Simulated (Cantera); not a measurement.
What does this Cantera script print?

```python
import numpy as np
import cantera as ct

gas = ct.Solution("gri30.yaml")
gas.TPX = 1450, 89000, {'CH4': 1, 'O2': 1.18, 'N2': 5.41, 'H2O': 0.079}
reactor = ct.IdealGasConstPressureReactor(gas, energy="on", clone=False)
net = ct.ReactorNet([reactor])
net.rtol, net.atol = 1e-08, 1e-16
show = ['CH4', 'O2', 'CH2O', 'H2O2', 'C2H4', 'C2H', 'CO2']
times = np.geomspace(2e-06, 10, 16)

steps = ct.SolutionArray(gas, extra=["t"])
rows = []
print(f"{'t/s':>10s}{'T/K':>9s}{'P/Pa':>11s}" + "".join(f"{s:>11s}" for s in show))
for t in times:
    while net.time < t:
        t_next = net.step()
        steps.append(gas.state, t=t_next)
    rows.append([np.interp(t, steps.t, y) for y in (steps.T, steps.P, *steps(*show).X.T)])
    print(f"{t:10.3e}{rows[-1][0]:9.1f}{rows[-1][1]:11.4g}" + "".join(f"{x:11.3e}" for x in rows[-1][2:]))
rate = np.gradient(steps.T, steps.t)
print("integrator steps:", len(steps.t))
if steps.T.max() > steps.T[0] + 200:
    print(f"time of steepest temperature rise: {steps.t[rate.argmax()]:.4e} s")
gas.TPX = 1450, 89000, {'CH4': 1, 'O2': 1.18, 'N2': 5.41, 'H2O': 0.079}
gas.equilibrate("HP")
print(f"equilibrium (HP): T = {gas.T:.1f} K  " + "  ".join(f"{s} {gas[s].X[0]:.3e}" for s in show))
```

Result:

```
       t/s      T/K       P/Pa        CH4         O2       CH2O       H2O2       C2H4        C2H        CO2
 2.000e-06   1450.0    8.9e+04  1.304e-01  1.539e-01  4.084e-10  4.239e-10  7.994e-15  6.798e-30  7.498e-15
 5.593e-06   1450.0    8.9e+04  1.304e-01  1.539e-01  3.585e-09  2.938e-09  4.023e-13  1.406e-27  1.042e-13
 1.564e-05   1450.0    8.9e+04  1.304e-01  1.539e-01  3.074e-08  1.690e-08  1.459e-11  2.617e-25  1.521e-12
 4.373e-05   1450.0    8.9e+04  1.304e-01  1.539e-01  2.815e-07  6.797e-08  4.706e-10  5.925e-23  3.256e-11
 1.223e-04   1450.0    8.9e+04  1.304e-01  1.539e-01  3.070e-06  1.688e-07  1.850e-08  1.965e-20  1.036e-09
 3.420e-04   1450.0    8.9e+04  1.303e-01  1.538e-01  3.626e-05  2.037e-07  8.874e-07  9.776e-18  4.132e-08
 9.564e-04   1452.0    8.9e+04  1.296e-01  1.534e-01  2.936e-04  4.074e-07  2.192e-05  3.220e-15  9.409e-07
 2.674e-03   1486.4    8.9e+04  1.210e-01  1.477e-01  2.066e-03  3.463e-06  6.508e-04  6.382e-12  4.204e-05
 7.478e-03   2506.0    8.9e+04  1.395e-12  9.529e-05  3.207e-09  9.369e-09  1.024e-19  1.103e-17  2.272e-02
 2.091e-02   2505.1    8.9e+04  1.414e-12  9.412e-05  3.212e-09  9.287e-09  1.041e-19  1.109e-17  2.270e-02
 5.848e-02   2504.9    8.9e+04  1.419e-12  9.386e-05  3.213e-09  9.269e-09  1.045e-19  1.111e-17  2.269e-02
 1.635e-01   2504.9    8.9e+04  1.419e-12  9.385e-05  3.213e-09  9.269e-09  1.045e-19  1.111e-17  2.269e-02
 4.573e-01   2504.9    8.9e+04  1.419e-12  9.385e-05  3.213e-09  9.269e-09  1.045e-19  1.111e-17  2.269e-02
 1.279e+00   2504.9    8.9e+04  1.419e-12  9.385e-05  3.213e-09  9.269e-09  1.045e-19  1.111e-17  2.269e-02
 3.576e+00   2504.9    8.9e+04  1.419e-12  9.385e-05  3.213e-09  9.269e-09  1.045e-19  1.111e-17  2.269e-02
 1.000e+01   2504.9    8.9e+04  1.419e-12  9.385e-05  3.213e-09  9.269e-09  1.045e-19  1.111e-17  2.269e-02
integrator steps: 2076
time of steepest temperature rise: 3.4092e-03 s
equilibrium (HP): T = 2504.9 K  CH4 1.610e-12  O2 9.385e-05  CH2O 3.213e-09  H2O2 9.269e-09  C2H4 1.140e-19  C2H 1.211e-17  CO2 2.269e-02
```

Detailed kinetics in Cantera: GRI-Mech 3.0 (53 species, 325 reactions).
